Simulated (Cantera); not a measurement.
Standard-state values (1 bar) from the NASA 1993 polynomials, evaluated with Cantera. Values are per mole of reaction as written; species without (g) are pure solids or liquids, kept so even where they would boil at 1 bar.

C2H6(g) ⇌ 2 CH3(g), with ΔH° = 377.7 kJ and ΔS° = 158.9 J/K at 300 K.

**Question.** How far is the shortcut ΔG° ≈ ΔH°(300 K) − T·ΔS°(300 K) from the full temperature-dependent value at 1025, 1125, 1225, 1325, 1425, 1525 K?

**Answer.** 
```
T (K)  shortcut (kJ)  full (kJ)  difference (kJ)  difference in log10 K
-----  -------------  ---------  ---------------  ---------------------
1025           214.8      207.5              7.3                  -0.37
1125           198.9      190.5              8.4                  -0.39
1225           183.0      173.5              9.5                  -0.41
1325           167.1      156.6             10.5                  -0.41
1425           151.2      139.7             11.5                  -0.42
1525           135.3      122.9             12.4                  -0.42
```
The shortcut ignores the heat-capacity change of the reaction.
